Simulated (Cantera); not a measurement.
Standard-state values (1 bar) from the NASA 1993 polynomials, evaluated with Cantera. Values are per mole of reaction as written; species without (g) are pure solids or liquids, kept so even where they would boil at 1 bar.

2 O2(g) + 2 FeSO4 + S = Fe2(SO4)3

```tsv
T (K)	ΔH° (kJ)	ΔS° (J/K)	ΔG° (kJ)	log10 K	condensed phases
300	-725.3	-376.8	-612.3	106.61	FeSO4(s), S(s), Fe2(SO4)3(s)
500	-731.3	-391.9	-535.3	55.92	FeSO4(s), S(l), Fe2(SO4)3(s)
550	-732.3	-393.8	-515.7	48.97	FeSO4(s), S(l), Fe2(SO4)3(s)
600	___	___	___	___	FeSO4(s), S(l), Fe2(SO4)3(s)
650	-733.5	-395.9	-476.2	38.27	FeSO4(s), S(l), Fe2(SO4)3(s)
700	___	___	___	___	FeSO4(s), S(l), Fe2(SO4)3(s)
750	-734.0	-396.6	-436.6	30.40	FeSO4(s), S(l), Fe2(SO4)3(s)
800	-734.2	-396.9	-416.7	27.21	FeSO4(s), S(l), Fe2(SO4)3(s)
850	-734.5	-397.2	-396.9	24.39	FeSO4(s), S(l), Fe2(SO4)3(s)
900	-734.8	-397.5	-377.0	21.88	FeSO4(s), S(l), Fe2(SO4)3(s)
950	___	___	___	___	FeSO4(s), S(l), Fe2(SO4)3(s)
```

Problem. Complete the blanks.

Solution. 
- 600, ΔH° (kJ): -733.0
- 600, ΔS° (J/K): -395.1
- 600, ΔG° (kJ): -496.0
- 600, log10 K: 43.18
- 700, ΔH° (kJ): -733.8
- 700, ΔS° (J/K): -396.3
- 700, ΔG° (kJ): -456.4
- 700, log10 K: 34.05
- 950, ΔH° (kJ): -735.1
- 950, ΔS° (J/K): -397.9
- 950, ΔG° (kJ): -357.1
- 950, log10 K: 19.64
